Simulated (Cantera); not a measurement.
Input (Python, Cantera) and output of one run.

```python
import numpy as np
import cantera as ct

gas_names = """
    O2 F2
""".split()
cond_names = """
    Cu(cr) CuF2(L) CuO(s) Cu2O(s)
""".split()


# ... load() reads the species with a 1 bar reference pressure and builds the phases ...
species = {s.name: s for s in load("nasa_gas.yaml", gas_names) + load("nasa_condensed.yaml", cond_names)}
T = 1225
g = {n: (s.thermo.h(T) - T * s.thermo.s(T)) / (ct.gas_constant * T * np.log(10)) for n, s in species.items()}
valid = cond_names  # the entries whose range holds T


def stable(la, lb):
    # potentials (over RT ln 10) of the two non-metals from log10 p(O2) and log10 p(F2) in bar
    mu = {}
    mu["O"] = (g["O2"] + la) / 2
    mu["F"] = (g["F2"] + lb) / 2
    cost = {}
    for n in valid:
        c = species[n].composition
        cost[n] = (g[n] - sum(c.get(e, 0) * m for e, m in mu.items())) / c["Cu"]
    return min(cost, key=cost.get)


results = []
for lb in [1, -0.5, -2, -3.5, -5, -6.5, -8, -9.5, -11, -12.5, -14, -15.5, -17, -18.5, -20]:
    row = [stable(la, lb) for la in [-36, -33.4, -30.7, -28.1, -25.4, -22.8, -20.1, -17.5, -14.9, -12.2, -9.6, -6.9, -4.3, -1.6, 1]]
    results.append(row)
    print(f"{lb:6.1f}  " + " ".join(f"{valid.index(n):x}" for n in row))
print("key: " + ", ".join(f"{i:x} {n}" for i, n in enumerate(valid)))
```

It prints:

```
   1.0  1 1 1 1 1 1 1 1 1 1 1 1 1 1 1
  -0.5  1 1 1 1 1 1 1 1 1 1 1 1 1 1 1
  -2.0  1 1 1 1 1 1 1 1 1 1 1 1 1 1 1
  -3.5  1 1 1 1 1 1 1 1 1 1 1 1 1 1 1
  -5.0  1 1 1 1 1 1 1 1 1 1 1 1 1 1 1
  -6.5  1 1 1 1 1 1 1 1 1 1 1 1 1 1 1
  -8.0  1 1 1 1 1 1 1 1 1 1 1 1 1 1 1
  -9.5  1 1 1 1 1 1 1 1 1 1 1 1 1 1 1
 -11.0  1 1 1 1 1 1 1 1 1 1 1 1 1 1 1
 -12.5  1 1 1 1 1 1 1 1 1 1 1 1 1 1 1
 -14.0  1 1 1 1 1 1 1 1 1 1 1 1 1 1 2
 -15.5  1 1 1 1 1 1 1 1 1 1 1 1 3 3 2
 -17.0  0 0 0 0 0 0 0 0 0 0 0 0 3 3 2
 -18.5  0 0 0 0 0 0 0 0 0 0 0 0 3 3 2
 -20.0  0 0 0 0 0 0 0 0 0 0 0 0 3 3 2
key: 0 Cu(cr), 1 CuF2(L), 2 CuO(s), 3 Cu2O(s)
```

Standard-state values (1 bar) from the NASA 1993 polynomials, evaluated with Cantera.
